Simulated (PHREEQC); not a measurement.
TMAH is added in steps, without added water, to 1 kg of water holding 0.0085 mol Al2(SO4)3, 0.00072 mol MgSO4 and 0.0014 mol HCl, at 25 °C. Oxygen alone is held at its pressure in air (log pO2 = -0.68). No CO2 enters from the air. Precipitation was switched off in this run.

Base run: PHREEQC, ion-association model, wateq4f.dat. Each further column changes one thing. The table gives pH.

```csv
TMAH added (mol),base,Al2(SO4)3 left out,0.00019 mol/kgw TMAH added,HCl replaced by NaCl at the same molality,solids may form
0,3.08,2.90,3.14,4.03,3.08
0.00555,5.21,11.54,5.23,5.32,3.78
0.0111,5.52,(withheld),5.53,5.57,(withheld)
0.01665,5.70,(withheld),5.71,5.74,3.86
0.0222,5.84,12.24,5.84,5.87,3.89
0.02775,5.95,12.34,5.95,5.97,3.94
0.0333,6.05,12.42,6.05,6.07,(withheld)
0.0407,6.17,12.50,6.17,6.19,4.08
0.04625,6.26,12.56,6.26,6.28,4.18
0.0518,6.36,12.60,6.36,6.39,4.55
0.05735,6.48,12.65,6.48,6.52,11.33
0.0629,6.65,12.68,6.66,6.72,(withheld)
0.06845,7.18,12.72,7.25,(withheld),(withheld)
0.074,11.53,12.75,11.55,11.64,12.08
```

**Question.** What belongs in the gaps?

**Answer.** 
- 0.0111, Al2(SO4)3 left out: 11.91
- 0.0111, solids may form: 3.82
- 0.01665, Al2(SO4)3 left out: 12.11
- 0.0333, solids may form: 3.99
- 0.0629, solids may form: 11.74
- 0.06845, HCl replaced by NaCl at the same molality: 10.52
- 0.06845, solids may form: 11.94

In at least one series the solution becomes supersaturated in solids that the run did not let form, among them Brucite, Gibbsite, Basaluminite. (CH3)4N+ isn't in the database: it is added as a free cation with an ion size of 4 Å. Solids allowed in the column 'solids may form': Brucite, Gibbsite, Basaluminite, Epsomite.
